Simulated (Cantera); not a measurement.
What does this Cantera script print?

```python
import numpy as np
import cantera as ct

gas_names = """
    Fe FeO Fe(OH)2 H HO2 H2 H2O H2O2 H2S H2SO4 O OH O2 O3 S SH SO SO2 SO3 S2 S2O S8
""".split()
cond_names = """
    Fe(a) Fe(c) Fe(d) Fe(L) FeO(s) FeO(L) Fe(OH)2(s) Fe(OH)3(s) FeS(a) FeS(b) FeS(c) FeS(L) FeSO4(s)
    FeS2(s) Fe2O3(s) Fe2S3O12(s) Fe3O4(s) H2O(s) H2O(L) H2SO4(L) S(cr1) S(cr2) S(L)
""".split()


def load(file, names, dense=False):
    # The tables refer to 1 bar. Condensed volumes are neglected.
    table = {s.name: s for s in ct.Species.list_from_file(file)}
    out = []
    for n in names:
        d = dict(table[n].input_data)
        d["thermo"] = dict(d["thermo"], **{"reference-pressure": 1e5})
        if dense:
            d["equation-of-state"] = {"model": "constant-volume", "density": "1e6 g/cm^3"}
        out.append(ct.Species.from_dict(d))
    return out


gas = ct.Solution(thermo="ideal-gas", species=load("nasa_gas.yaml", gas_names))
cond = {s.name: ct.Solution(thermo="fixed-stoichiometry", species=[s], name=s.name)
        for s in load("nasa_condensed.yaml", cond_names, dense=True)}
atoms = {
    'Fe': {'Fe': 1},
    'SO2': {'S': 1, 'O': 2},
    'H2': {'H': 2},
}
top_T = {'FeSO4(s)': 950, 'FeS2(s)': 1010, 'Fe2O3(s)': 1830, 'Fe2S3O12(s)': 1100, 'Fe3O4(s)': 1870}  # K; cautious upper limits of use, not melting points


def equilibrate(T, P, feed):
    n = {}
    for name, mol in feed.items():
        for a, k in atoms[name].items():
            n[a] = n.get(a, 0.0) + k * mol
    gas.TPX = T, P, n
    mass = sum(n.values()) * gas.mean_molecular_weight
    gas.equilibrate("TP")
    valid = [c for c in cond.values() if c.min_temp <= T <= top_T.get(c.name, c.max_temp)]
    mix = ct.Mixture([(gas, mass / gas.mean_molecular_weight)] + [(c, 0.0) for c in valid])
    mix.T, mix.P = T, P
    mix.equilibrate("TP", solver="vcs", rtol=1e-11, max_steps=5000)
    return mix


results = []
P = 4400  # Pa
for T in [898, 948, 998, 1048, 1098, 1148, 1198, 1248, 1298, 1348, 1398, 1448, 1498]:
    for m in [0.098, 0.12, 0.15, 0.19, 0.24, 0.3, 0.37, 0.47, 0.58, 0.73]:
        feed = {'Fe': 1, 'SO2': m, 'H2': 14}  # mol
        mix = equilibrate(T, P, feed)
        results.append((T, P, feed, dict(zip(mix.species_names, mix.species_moles))))

for T, P, feed, n in results:
    print(f"{T:7g} {feed['SO2']:10.4g}  " + (" + ".join(c for c in cond_names if n.get(c, 0) > 1e-12) or "gas only"))
```

Result:

```
    898      0.098  Fe(a) + FeS(c)
    898       0.12  Fe(a) + FeS(c)
    898       0.15  Fe(a) + FeS(c)
    898       0.19  Fe(a) + FeS(c)
    898       0.24  Fe(a) + FeS(c)
    898        0.3  Fe(a) + FeS(c)
    898       0.37  Fe(a) + FeS(c)
    898       0.47  Fe(a) + FeS(c)
    898       0.58  Fe(a) + FeS(c)
    898       0.73  Fe(a) + FeS(c)
    948      0.098  Fe(a) + FeS(c)
    948       0.12  Fe(a) + FeS(c)
    948       0.15  Fe(a) + FeS(c)
    948       0.19  Fe(a) + FeS(c)
    948       0.24  Fe(a) + FeS(c)
    948        0.3  Fe(a) + FeS(c)
    948       0.37  Fe(a) + FeS(c)
    948       0.47  Fe(a) + FeS(c)
    948       0.58  Fe(a) + FeS(c)
    948       0.73  Fe(a) + FeS(c)
    998      0.098  Fe(a) + FeS(c)
    998       0.12  Fe(a) + FeS(c)
    998       0.15  Fe(a) + FeS(c)
    998       0.19  Fe(a) + FeS(c)
    998       0.24  Fe(a) + FeS(c)
    998        0.3  Fe(a) + FeS(c)
    998       0.37  Fe(a) + FeS(c)
    998       0.47  Fe(a) + FeS(c)
    998       0.58  Fe(a) + FeS(c)
    998       0.73  Fe(a) + FeS(c)
   1048      0.098  Fe(a) + FeS(c)
   1048       0.12  Fe(a) + FeS(c)
   1048       0.15  Fe(a) + FeS(c)
   1048       0.19  Fe(a) + FeS(c)
   1048       0.24  Fe(a) + FeS(c)
   1048        0.3  Fe(a) + FeS(c)
   1048       0.37  Fe(a) + FeS(c)
   1048       0.47  Fe(a) + FeS(c)
   1048       0.58  Fe(a) + FeS(c)
   1048       0.73  Fe(a) + FeS(c)
   1098      0.098  Fe(a) + FeS(c)
   1098       0.12  Fe(a) + FeS(c)
   1098       0.15  Fe(a) + FeS(c)
   1098       0.19  Fe(a) + FeS(c)
   1098       0.24  Fe(a) + FeS(c)
   1098        0.3  Fe(a) + FeS(c)
   1098       0.37  Fe(a) + FeS(c)
   1098       0.47  Fe(a) + FeS(c)
   1098       0.58  Fe(a) + FeS(c)
   1098       0.73  Fe(a) + FeS(c)
   1148      0.098  Fe(a) + FeS(c)
   1148       0.12  Fe(a) + FeS(c)
   1148       0.15  Fe(a) + FeS(c)
   1148       0.19  Fe(a) + FeS(c)
   1148       0.24  Fe(a) + FeS(c)
   1148        0.3  Fe(a) + FeS(c)
   1148       0.37  Fe(a) + FeS(c)
   1148       0.47  Fe(a) + FeS(c)
   1148       0.58  Fe(a) + FeS(c)
   1148       0.73  Fe(a) + FeS(c)
   1198      0.098  Fe(c) + FeS(c)
   1198       0.12  Fe(c) + FeS(c)
   1198       0.15  Fe(c) + FeS(c)
   1198       0.19  Fe(c) + FeS(c)
   1198       0.24  Fe(c) + FeS(c)
   1198        0.3  Fe(c) + FeS(c)
   1198       0.37  Fe(c) + FeS(c)
   1198       0.47  Fe(c) + FeS(c)
   1198       0.58  Fe(c) + FeS(c)
   1198       0.73  Fe(c) + FeS(c)
   1248      0.098  Fe(c) + FeS(c)
   1248       0.12  Fe(c) + FeS(c)
   1248       0.15  Fe(c) + FeS(c)
   1248       0.19  Fe(c) + FeS(c)
   1248       0.24  Fe(c) + FeS(c)
   1248        0.3  Fe(c) + FeS(c)
   1248       0.37  Fe(c) + FeS(c)
   1248       0.47  Fe(c) + FeS(c)
   1248       0.58  Fe(c) + FeS(c)
   1248       0.73  Fe(c) + FeS(c)
   1298      0.098  Fe(c) + FeS(c)
   1298       0.12  Fe(c) + FeS(c)
   1298       0.15  Fe(c) + FeS(c)
   1298       0.19  Fe(c) + FeS(c)
   1298       0.24  Fe(c) + FeS(c)
   1298        0.3  Fe(c) + FeS(c)
   1298       0.37  Fe(c) + FeS(c)
   1298       0.47  Fe(c) + FeS(c)
   1298       0.58  Fe(c) + FeS(c)
   1298       0.73  Fe(c) + FeS(c)
   1348      0.098  Fe(c)
   1348       0.12  Fe(c)
   1348       0.15  Fe(c) + FeS(c)
   1348       0.19  Fe(c) + FeS(c)
   1348       0.24  Fe(c) + FeS(c)
   1348        0.3  Fe(c) + FeS(c)
   1348       0.37  Fe(c) + FeS(c)
   1348       0.47  Fe(c) + FeS(c)
   1348       0.58  Fe(c) + FeS(c)
   1348       0.73  Fe(c) + FeS(c)
   1398      0.098  Fe(c)
   1398       0.12  Fe(c)
   1398       0.15  Fe(c)
   1398       0.19  Fe(c) + FeS(c)
   1398       0.24  Fe(c) + FeS(c)
   1398        0.3  Fe(c) + FeS(c)
   1398       0.37  Fe(c) + FeS(c)
   1398       0.47  Fe(c) + FeS(c)
   1398       0.58  Fe(c) + FeS(c)
   1398       0.73  Fe(c) + FeS(c)
   1448      0.098  Fe(c)
   1448       0.12  Fe(c)
   1448       0.15  Fe(c)
   1448       0.19  Fe(c) + FeS(c)
   1448       0.24  Fe(c) + FeS(c)
   1448        0.3  Fe(c) + FeS(c)
   1448       0.37  Fe(c) + FeS(c)
   1448       0.47  Fe(c) + FeS(c)
   1448       0.58  Fe(c) + FeS(c)
   1448       0.73  Fe(c) + FeS(c)
   1498      0.098  Fe(c)
   1498       0.12  Fe(c)
   1498       0.15  Fe(c)
   1498       0.19  Fe(c)
   1498       0.24  Fe(c) + FeS(L)
   1498        0.3  Fe(c) + FeS(L)
   1498       0.37  Fe(c) + FeS(L)
   1498       0.47  Fe(c) + FeS(L)
   1498       0.58  Fe(c) + FeS(L)
   1498       0.73  Fe(c) + FeS(L)
```

Cantera equilibrium calculation (NASA polynomials, part measured and part estimated; ideal gas, pure solids and liquids). Metal and sulfide melt together well below either melting point, which pure phases cannot show. Mutual solubility and eutectic melting of coexisting phases are not modelled. FeS: taken at fixed stoichiometry.
